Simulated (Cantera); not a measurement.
Charge: 1 mol C₂H₄, 0.019 mol O₂, 30 mol N₂, equilibrated at 22.0 bar.

These are equilibrium values from Cantera (NASA tables, ideal gas, pure condensed phases), not measurements of a reactor. Candidate condensed phases: C, C₆H₆, C₇H₈, C₈H₁₈, H₂O; 136 gas species. Rates play no part. All values below are at 973 K.

Base state: N₂ 0.943, H₂ 0.0487, CH₄ 0.00672, CO 0.000704, H₂O 0.000469, NH₃ 0.000161, CO₂ 1.09e-5 (mole fractions); condensed: C(graphite).

**Question.** What changes in the equilibrium state with this change: pressure from 22.0 bar to 1 atm?

**Answer.** 
| species | before | after |
|---|---|---|
| N₂ | 0.943 | 0.937 |
| H₂ | 0.0487 | 0.0614 |
| CO | 0.000704 | 0.00114 |
| CH₄ | 0.00672 | 0.000491 |
| NH₃ | 0.000161 | 1.04e-5 |
| H₂O | 0.000469 | 4.41e-5 |
| C(graphite), mol | 1.76 | 1.95 |
